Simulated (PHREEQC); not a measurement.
PHREEQC input (ion-association model, wateq4f.dat):

```
SOLUTION 1
  temp 25
  units mmol/kgw
  pH 7 charge
  F 6.6
  Na 3.4
  Cl 0.93
  Li 0.93
END
```

Output:

```
Initial solution 1.

-----------------------------Solution composition------------------------------

	Elements           Molality       Moles

	Cl                9.300e-04   9.300e-04
	F                 6.600e-03   6.600e-03
	Li                9.300e-04   9.300e-04
	Na                3.400e-03   3.400e-03

----------------------------Description of solution----------------------------

                                       pH  =   3.315      Charge balance
                                       pe  =   4.000
                        Activity of water  =   1.000
                 Ionic strength (mol/kgw)  =   4.842e-03
                       Mass of water (kg)  =   1.000e+00
                 Total alkalinity (eq/kg)  =  -3.200e-03
                       Temperature (°C)  =  25.00
                  Electrical balance (eq)  =   1.746e-13
 Percent error, 100*(Cat-|An|)/(Cat+|An|)  =   0.00
                               Iterations  =   7
                                  Total H  = 1.110156e+02
                                  Total O  = 5.550622e+01

----------------------------Distribution of species----------------------------

                                               Log       Log       Log    mole V
   Species          Molality    Activity  Molality  Activity     Gamma  cm³/mol

   H+              5.186e-04   4.846e-04    -3.285    -3.315    -0.029      0.00
   OH-             2.228e-11   2.065e-11   -10.652   -10.685    -0.033     (0)
   H2O             5.551e+01   9.998e-01     1.744    -0.000     0.000     18.07
Cl            9.300e-04
   Cl-             9.300e-04   8.624e-04    -3.032    -3.064    -0.033     (0)
F             6.600e-03
   F-              3.873e-03   3.591e-03    -2.412    -2.445    -0.033     (0)
   HF              2.607e-03   2.610e-03    -2.584    -2.583     0.000     (0)
   HF2-            3.879e-05   3.596e-05    -4.411    -4.444    -0.033     (0)
   H2F2            1.773e-05   1.775e-05    -4.751    -4.751     0.000     (0)
   NaF             6.505e-06   6.512e-06    -5.187    -5.186     0.000     (0)
H(0)          3.322e-18
   H2              1.661e-18   1.663e-18   -17.780   -17.779     0.000     (0)
Li            9.300e-04
   Li+             9.300e-04   8.655e-04    -3.032    -3.063    -0.031     (0)
Na            3.400e-03
   Na+             3.393e-03   3.151e-03    -2.469    -2.502    -0.032     (0)
   NaF             6.505e-06   6.512e-06    -5.187    -5.186     0.000     (0)
O(0)          0.000e+00
   O2              0.000e+00   0.000e+00   -56.822   -56.822     0.000     (0)

------------------------------Saturation indices-------------------------------

  Phase               SI** log IAP   log K(298 K,   1 atm)

  H2(g)           -14.63    -17.78   -3.15  H2
  H2O(g)           -1.51     -0.00    1.51  H2O
  Halite           -7.15     -5.57    1.58  NaCl
  O2(g)           -53.93    -56.82   -2.89  O2

**For a gas, SI = log10(fugacity). Fugacity = pressure * phi / 1 atm.
  For ideal gases, phi = 1.
```

No solid was allowed to form. Rows of some solids may be left out of the saturation table. The pe isn't typed and stays at its default of 4, so the indices of metals, sulfur and redox gases mean little.
